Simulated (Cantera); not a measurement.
Input: 1 mol Ti, 0.14 mol O₂, 45 mol N₂, at 650 K and 11.0 mbar.

Equilibrium computed with Cantera from the NASA thermochemical tables; the gas is ideal and each condensed phase is pure. Candidate condensed phases: Ti, TiN, TiO, TiO₂, Ti₂O₃, Ti₃O₅, Ti₄O₇; 12 gas species. TiN: taken at fixed stoichiometry. Equilibrium is a limit: real reactors are often held back by kinetics, nucleation or transport.

Base state: N₂ 1.00 (mole fractions); condensed: TiN(s) + TiO₂(rutile).

Q: What changes in the equilibrium state with this change: temperature from 650 K to 1573.15 K?

A: 
```json
[
 {"species": "N₂", "before": "1.00", "after": "1.00"},
 {"species": "TiN(s), mol", "before": "0.860", "after": "0.832"},
 {"species": "TiO₂(rutile), mol", "before": "0.140", "after": "0"},
 {"species": "Ti₃O₅(s), mol", "before": "0", "after": "0.0560"}
]
```
Mutual solubility and eutectic melting of coexisting phases are not modelled.
